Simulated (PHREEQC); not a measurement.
Part of a PHREEQC output (ion-association model, phreeqc.dat) (species under 1e-09 mol/kgw left out):

```
Initial solution 1.

-----------------------------Solution composition------------------------------

	Elements           Molality       Moles

	C(4)              2.700e-02   2.700e-02
	F                 3.670e-02   3.670e-02
	K                 8.900e-03   8.900e-03
	N(-3)             2.700e-02   2.700e-02
	Si                3.000e-04   3.000e-04

----------------------------Description of solution----------------------------

                                       pH  =   4.877      Charge balance
                                       pe  =   4.000
    Specific Conductance (µS/cm,  40°C)  = 5521
                        Density (g/cm³)  =   0.99346
                               Volume (L)  =   1.00936
                        Activity of water  =   0.998
                 Ionic strength (mol/kgw)  =   3.619e-02
                       Mass of water (kg)  =   1.000e+00
                 Total alkalinity (eq/kg)  =  -8.000e-04
                       Total CO2 (mol/kg)  =   2.700e-02
                       Temperature (°C)  =  40.00
                  Electrical balance (eq)  =  -1.089e-16
 Percent error, 100*(Cat-|An|)/(Cat+|An|)  =  -0.00
                               Iterations  =   8
                                  Total H  = 1.111225e+02
                                  Total O  = 5.556147e+01

----------------------------Distribution of species----------------------------

                                               Log       Log       Log    mole V
   Species          Molality    Activity  Molality  Activity     Gamma  cm³/mol

   H+              1.538e-05   1.328e-05    -4.813    -4.877    -0.064      0.00
   OH-             2.656e-09   2.201e-09    -8.576    -8.657    -0.082     -3.58
   H2O             5.551e+01   9.983e-01     1.744    -0.001     0.000     18.16
C(4)          2.700e-02
   CO2             2.579e-02   2.601e-02    -1.589    -1.585     0.004     35.16
   HCO3-           1.170e-03   9.855e-04    -2.932    -3.006    -0.074     25.70
   (CO2)2          1.939e-05   1.956e-05    -4.712    -4.709     0.004     70.32
   CO3-2           8.836e-09   4.453e-09    -8.054    -8.351    -0.298     -4.20
F             3.670e-02
   F-              3.408e-02   2.824e-02    -1.467    -1.549    -0.082     -1.17
   HF              7.367e-04   7.428e-04    -3.133    -3.129     0.004     13.06
   SiF6-2          2.787e-04   1.386e-04    -3.555    -3.858    -0.303     43.78
   HF2-            1.054e-04   8.804e-05    -3.977    -4.055    -0.078     22.68
K             8.900e-03
   K+              8.900e-03   7.383e-03    -2.051    -2.132    -0.081      9.54
N(-3)         2.700e-02
   NH4+            2.700e-02   2.214e-02    -1.569    -1.655    -0.086     18.39
   NH3             2.578e-06   2.599e-06    -5.589    -5.585     0.004     24.80
Si            3.000e-04
   SiF6-2          2.787e-04   1.386e-04    -3.555    -3.858    -0.303     43.78
   H4SiO4          2.129e-05   2.146e-05    -4.672    -4.668     0.004     51.03

------------------------------Saturation indices-------------------------------

  Phase               SI** log IAP   log K(313 K,   1 atm)

  Chalcedony       -1.28     -4.67   -3.39  SiO2
  CO2(g)            0.04     -1.58   -1.63  CO2
  H2(g)           -17.84    -20.97   -3.13  H2
  H2O(g)           -1.14     -0.00    1.14  H2O
  NH3(g)           -7.09     -5.59    1.50  NH3
  O2(g)           -42.86    -45.84   -2.98  O2
  Quartz           -0.90     -4.67   -3.77  SiO2
  SiO2(a)          -2.07     -4.67   -2.59  SiO2

**For a gas, SI = log10(fugacity). Fugacity = pressure * phi / 1 atm.
  For ideal gases, phi = 1.
```

Q: What share of the Si does its main species hold, and what mean charge does dissolved Si carry?

A: SiF6-2 holds 93 % of the Si; over all its species the charge per Si is -1.86.

This is a speciation only: nothing precipitates in the calculation. Species that the database lacks are ignored. Carbamate, which ammonia and carbonate form, is missing from the database. Away from 25 °C the constants follow the database's enthalpies or fits; those with neither stay at their 25 °C values. SiF6-2 is the database's only silicon fluoride. Rows of some solids may be left out of the saturation table. The pe isn't typed and stays at its default of 4, so the indices of metals, sulfur and redox gases mean little. Solids whose constants lack an enthalpy keep their 25 °C log K in the table.
